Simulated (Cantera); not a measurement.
SiHCl3 + CH4 + H2 + HCl (silicon carbide growth)

A closed system holds: 1 mol SiHCl3, 2 mol CH4, 1000 mol H2, 0.1 mol HCl.

Cantera equilibrium calculation (NASA polynomials, part measured and part estimated; ideal gas, pure solids and liquids). Candidate condensed phases: C, C6H6, C7H8, C8H18, Si, SiC; 109 gas species. The tables' values for SiCl3 are old estimates. The numbers say what is thermodynamically allowed, not how fast it happens.

Stable condensed phases:

```
T in °C \ P in Pa
            100    200    400    790   1600   3200   6300  13000  25000  50000 100000
   2200       A      A      A      A      A      A      A      A      A      A      A
   2100       A      A      A      A      A      A      A      A      A      A      A
   2000       A      A      A      A      A      A      A      A      A      B      B
   1900       A      A      A      A      A      A      B      B      B      B      B
   1800       A      A      A      A      B      B      B      B      B      B      B
   1700       C      D      D      B      B      B      B      B      B      B      B
   1600       D      D      D      D      D      D      D      D      D      D      B
   1500       D      D      D      D      D      D      D      D      D      D      B
   1400       D      D      D      D      D      D      D      D      D      D      B
   1300       D      D      D      D      D      D      D      D      D      D      B
   1200       D      D      D      D      D      D      D      D      D      B      B
   1100       D      D      D      D      D      D      D      D      B      B      B
   1000       D      D      D      D      D      D      D      B      B      B      B
    900       D      D      D      D      D      D      B      B      B      B      B
```

A: gas only; B: SiC; C: C; D: C + SiC.
